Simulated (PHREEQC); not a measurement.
PHREEQC input (ion-association model, wateq4f.dat):

```
SOLUTION 1
  temp 20
  units mmol/kgw
  pH 7 charge
  F 4.17
  K 0.97
  C(4) 1 CO2(g) -3.4
END
```

Output:

```
Initial solution 1.

-----------------------------Solution composition------------------------------

	Elements           Molality       Moles

	C(4)              1.560e-05   1.560e-05  Equilibrium with CO2(g)
	F                 4.170e-03   4.170e-03
	K                 9.700e-04   9.700e-04

----------------------------Description of solution----------------------------

                                       pH  =   3.047      Charge balance
                                       pe  =   4.000
                        Activity of water  =   1.000
                 Ionic strength (mol/kgw)  =   1.908e-03
                       Mass of water (kg)  =   1.000e+00
                 Total alkalinity (eq/kg)  =  -3.200e-03
                       Total CO2 (mol/kg)  =   1.560e-05
                       Temperature (°C)  =  20.00
                  Electrical balance (eq)  =  -2.152e-18
 Percent error, 100*(Cat-|An|)/(Cat+|An|)  =  -0.00
                               Iterations  =   8
                                  Total H  = 1.110156e+02
                                  Total O  = 5.550625e+01

----------------------------Distribution of species----------------------------

                                               Log       Log       Log    mole V
   Species          Molality    Activity  Molality  Activity     Gamma  cm³/mol

   H+              9.377e-04   8.964e-04    -3.028    -3.047    -0.020      0.00
   OH-             7.949e-12   7.573e-12   -11.100   -11.121    -0.021     (0)
   H2O             5.551e+01   9.999e-01     1.744    -0.000     0.000     18.05
C(4)          1.560e-05
   CO2             1.559e-05   1.560e-05    -4.807    -4.807     0.000     (0)
   HCO3-           7.572e-09   7.223e-09    -8.121    -8.141    -0.021     (0)
   CO3-2           4.099e-16   3.393e-16   -15.387   -15.469    -0.082     (0)
F             4.170e-03
   HF              2.216e-03   2.217e-03    -2.654    -2.654     0.000     (0)
   F-              1.892e-03   1.803e-03    -2.723    -2.744    -0.021     (0)
   HF2-            1.544e-05   1.471e-05    -4.811    -4.832    -0.021     (0)
   H2F2            1.530e-05   1.531e-05    -4.815    -4.815     0.000     (0)
H(0)          1.196e-17
   H2              5.982e-18   5.984e-18   -17.223   -17.223     0.000     (0)
K             9.700e-04
   K+              9.700e-04   9.242e-04    -3.013    -3.034    -0.021     (0)
O(0)          0.000e+00
   O2              0.000e+00   0.000e+00   -59.575   -59.575     0.000     (0)

------------------------------Saturation indices-------------------------------

  Phase               SI** log IAP   log K(293 K,   1 atm)

  CO2(g)           -3.40     -4.81   -1.41  CO2
  H2(g)           -14.09    -17.22   -3.13  H2
  H2O(g)           -1.64     -0.00    1.64  H2O
  O2(g)           -56.72    -59.58   -2.85  O2

**For a gas, SI = log10(fugacity). Fugacity = pressure * phi / 1 atm.
  For ideal gases, phi = 1.
```

No solid was allowed to form. Rows of some solids may be left out of the saturation table. The pe isn't typed and stays at its default of 4, so the indices of metals, sulfur and redox gases mean little.
